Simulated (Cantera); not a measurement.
## Equilibrium for carbon deposition, reforming and gasification: C2H6 + O2 + N2

A closed system holds: 1 mol C2H6, 0.0079 mol O2, 6.1 mol N2, equilibrated at 13.3 mbar.

Equilibrium computed with Cantera from the NASA thermochemical tables; the gas is ideal and each condensed phase is pure. Candidate condensed phases: C, C6H6, C7H8, C8H18, H2O; 136 gas species. Rates play no part.

```csv
T (°C),x N2,x H2,x H,x HCN,x HNC,x C2H2 (acetylene),n C(graphite)
950,0.669,0.329,1.49e-6,4.49e-5,2.51e-7,5.15e-8,1.98
1100,0.669,0.329,1.65e-5,0.000186,2.00e-6,5.69e-7,1.98
1250,0.669,0.329,0.000115,0.000582,1.06e-5,3.88e-6,1.98
1400,0.668,0.328,0.000565,0.00148,4.12e-5,1.87e-5,1.97
1550,0.667,0.326,0.00214,0.00320,0.000128,6.89e-5,1.95
1700,0.664,0.321,0.00662,0.00611,0.000331,0.000206,1.92
1850,0.658,0.311,0.0173,0.0105,0.000738,0.000516,1.87
2000,0.647,0.293,0.0394,0.0165,0.00145,0.00110,1.80
2150,0.629,0.262,0.0786,0.0236,0.00252,0.00203,1.69
2300,0.604,0.216,0.138,0.0306,0.00388,0.00316,1.56
```
x: gas mole fraction; n: condensed amount in mol.

From 950 °C to 2300 °C the condensed part is C(graphite). The main C-bearing gas is CO at 950 °C and HCN at 2300 °C. The share of C in condensed phases is highest at 950 °C (99.2 %) and lowest at 2300 °C (78.1 %).
